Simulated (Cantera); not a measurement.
A closed system holds: 1 mol Ti(NMe2)4, 4.9 mol H2, equilibrated at 100000 Pa.

Equilibrium computed with Cantera from the NASA thermochemical tables; the gas is ideal and each condensed phase is pure. Candidate condensed phases: C, C6H6, C7H8, C8H18, Ti, TiC, TiN; 93 gas species. The feed counts by its element totals alone. Mutual solubility and eutectic melting of coexisting phases are not modelled. TiN, TiC: taken at fixed stoichiometry. Condensed phases not in the tables: solid solutions among these carbides, nitrides and lower oxides. Kinetics and transport are ignored.

Task: At 1673 K, list the 5 most abundant gas species with their mole fractions, and the condensed phases.

Result: H2 0.906, N2 0.0921, CH4 0.000996, HCN 0.000910, H 0.000108. Condensed: C(graphite) + TiC(s) + TiN(s).
